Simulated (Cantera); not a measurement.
## Ignition delay

Mixture: 3.84 % C2H4, 20.2 % O2, 76.0 % N2, at 1.00 atm, adiabatic and at constant volume. Ignition delay is the time to a rise of 400 K.

Detailed kinetics in Cantera: GRI-Mech 3.0 (53 species, 325 reactions). GRI-Mech 3.0 was tuned for natural gas; its chemistry of ethylene as a main component is partial and can be far from experiment. Where the delays flatten at high temperature, the 400 K rule measures the pace of heat release, not the induction time.

```json
[
 {"T0 (K)": "1323", "delay (ms)": "0.0936"},
 {"T0 (K)": "1373", "delay (ms)": "0.0682"},
 {"T0 (K)": "1423", "delay (ms)": "0.0522"},
 {"T0 (K)": "1473", "delay (ms)": "0.0413"},
 {"T0 (K)": "1523", "delay (ms)": "0.0335"},
 {"T0 (K)": "1573", "delay (ms)": "0.0278"},
 {"T0 (K)": "1623", "delay (ms)": "0.0233"},
 {"T0 (K)": "1673", "delay (ms)": "0.0199"}
]
```

* **apparent activation energy between 1573 and 1673 K**: 73 kJ/mol
